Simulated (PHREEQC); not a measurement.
PHREEQC input (ion-association model, phreeqc.dat):

```
SOLUTION 1
  temp 20
  units mol/kgw
  pH 7 charge
  S(6) 0.071
  Na 0.071
  N(-3) 0.026
END
```

Output (species under 1e-10 mol/kgw left out):

```
Initial solution 1.

-----------------------------Solution composition------------------------------

	Elements           Molality       Moles

	N(-3)             2.600e-02   2.600e-02
	Na                7.100e-02   7.100e-02
	S(6)              7.100e-02   7.100e-02

----------------------------Description of solution----------------------------

                                       pH  =   1.778      Charge balance
                                       pe  =   4.000
    Specific Conductance (µS/cm,  20°C)  = 13387
                        Density (g/cm³)  =   1.00506
                               Volume (L)  =   1.00389
                        Activity of water  =   0.997
                 Ionic strength (mol/kgw)  =   1.489e-01
                       Mass of water (kg)  =   1.000e+00
                 Total alkalinity (eq/kg)  =  -4.500e-02
                       Temperature (°C)  =  20.00
                  Electrical balance (eq)  =  -4.664e-14
 Percent error, 100*(Cat-|An|)/(Cat+|An|)  =  -0.00
                               Iterations  =   9
                                  Total H  = 1.111614e+02
                                  Total O  = 5.579022e+01

----------------------------Distribution of species----------------------------

                                               Log       Log       Log    mole V
   Species          Molality    Activity  Molality  Activity     Gamma  cm³/mol

   H+              2.057e-02   1.667e-02    -1.687    -1.778    -0.091      0.00
   H2O             5.551e+01   9.969e-01     1.744    -0.001     0.000     18.05
N(-3)         2.600e-02
   NH4+            2.254e-02   1.602e-02    -1.647    -1.795    -0.148     18.04
   NH4SO4-         3.462e-03   2.637e-03    -2.461    -2.579    -0.118     36.78
   NH3             3.694e-10   3.823e-10    -9.432    -9.418     0.015     24.19
Na            7.100e-02
   Na+             6.686e-02   5.112e-02    -1.175    -1.291    -0.117     -1.28
   NaSO4-          4.140e-03   3.170e-03    -2.383    -2.499    -0.116     17.04
S(6)          7.100e-02
   SO4-2           3.897e-02   1.278e-02    -1.409    -1.894    -0.484     15.07
   HSO4-           2.443e-02   1.861e-02    -1.612    -1.730    -0.118     40.22
   NaSO4-          4.140e-03   3.170e-03    -2.383    -2.499    -0.116     17.04
   NH4SO4-         3.462e-03   2.637e-03    -2.461    -2.579    -0.118     36.78

------------------------------Saturation indices-------------------------------

  Phase               SI** log IAP   log K(293 K,   1 atm)

  H2(g)           -11.60    -14.68   -3.09  H2
  H2O(g)           -1.63     -0.00    1.63  H2O
  NH3(g)          -11.32     -9.42    1.90  NH3
  O2(g)           -61.80    -64.66   -2.85  O2

**For a gas, SI = log10(fugacity). Fugacity = pressure * phi / 1 atm.
  For ideal gases, phi = 1.
```

Precipitation was switched off in this run. Complexes and solids missing from the database can't appear. Rows of some solids may be left out of the saturation table. The pe isn't typed and stays at its default of 4, so the indices of metals, sulfur and redox gases mean little.
